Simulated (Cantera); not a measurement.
Charge: 1 mol acetone, 0.21 mol NH3, 0.21 mol N2, equilibrated at 1073.15 K and 3.60 bar.

Method: chemical equilibrium by Gibbs-energy minimisation in Cantera with the NASA 1993 tables (ideal gas, pure condensed phases). Candidate condensed phases: C, C6H6, C7H8, C8H18, H2O; 136 gas species. The feed counts by its element totals alone. Kinetics and transport are ignored.

Base state: H2 0.628, CO 0.167, N2 0.0767, CH4 0.0652, H2O 0.0489, CO2 0.0140, NH3 0.000184 (mole fractions); condensed: C(graphite).

Q: What changes in the equilibrium state with this change: temperature from 1073.15 K to 2300 K?

A: 
```csv
species,before,after
H2,0.628,0.704
CO,0.167,0.216
N2,0.0767,0.0632
CH4,0.0652,0.000382
CO2,0.0140,1.25e-6
H2O,0.0489,2.28e-5
H,5.87e-9,0.00428
C2H2 (acetylene),4.53e-9,0.00304
HNC,8.24e-9,0.000790
"C(graphite), mol",1.99,1.93
```

Q: What changes in the equilibrium state with this change: N2 from 0.21 to 5.4 mol?

A: 
```tsv
species	before	after
N2	0.0767	0.578
H2	0.628	0.305
CO	0.167	0.0855
CH4	0.0652	0.0154
H2O	0.0489	0.0122
CO2	0.0140	0.00369
NH3	0.000184	0.000171
C(graphite), mol	1.99	2.00
```

Q: What changes in the equilibrium state with this change: NH3 from 0.21 to 2.7 mol?

A: 
```csv
species,before,after
H2,0.628,0.643
N2,0.0767,0.178
CO,0.167,0.0825
H2O,0.0489,0.0248
CO2,0.0140,0.00344
CH4,0.0652,0.0683
NH3,0.000184,0.000289
"C(graphite), mol",1.99,1.65
```
